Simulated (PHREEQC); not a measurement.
PHREEQC input (ion-association model, phreeqc.dat):

```
SOLUTION 1
  temp 25
  units mmol/kgw
  pH 7 charge
  Br 13.2
END
```

Output (species under 1e-10 mol/kgw left out):

```
Initial solution 1.

-----------------------------Solution composition------------------------------

	Elements           Molality       Moles

	Br                1.320e-02   1.320e-02

----------------------------Description of solution----------------------------

                                       pH  =   1.923      Charge balance
                                       pe  =   4.000
    Specific Conductance (µS/cm,  25°C)  = 5180
                        Density (g/cm³)  =   0.99778
                               Volume (L)  =   1.00329
                        Activity of water  =   1.000
                 Ionic strength (mol/kgw)  =   1.320e-02
                       Mass of water (kg)  =   1.000e+00
                 Total alkalinity (eq/kg)  =  -1.320e-02
                       Temperature (°C)  =  25.00
                  Electrical balance (eq)  =   3.812e-12
 Percent error, 100*(Cat-|An|)/(Cat+|An|)  =   0.00
                               Iterations  =   9
                                  Total H  = 1.110256e+02
                                  Total O  = 5.550622e+01

----------------------------Distribution of species----------------------------

                                               Log       Log       Log    mole V
   Species          Molality    Activity  Molality  Activity     Gamma  cm³/mol

   H+              1.320e-02   1.194e-02    -1.879    -1.923    -0.044      0.00
   H2O             5.551e+01   9.996e-01     1.744    -0.000     0.000     18.07
Br            1.320e-02
   Br-             1.320e-02   1.169e-02    -1.879    -1.932    -0.053     24.64

------------------------------Saturation indices-------------------------------

  Phase               SI** log IAP   log K(298 K,   1 atm)

  H2(g)           -11.90    -15.00   -3.10  H2
  H2O(g)           -1.50     -0.00    1.50  H2O
  O2(g)           -59.50    -62.39   -2.89  O2

**For a gas, SI = log10(fugacity). Fugacity = pressure * phi / 1 atm.
  For ideal gases, phi = 1.
```

Precipitation was switched off in this run. Rows of some solids may be left out of the saturation table. The pe isn't typed and stays at its default of 4, so the indices of metals, sulfur and redox gases mean little.
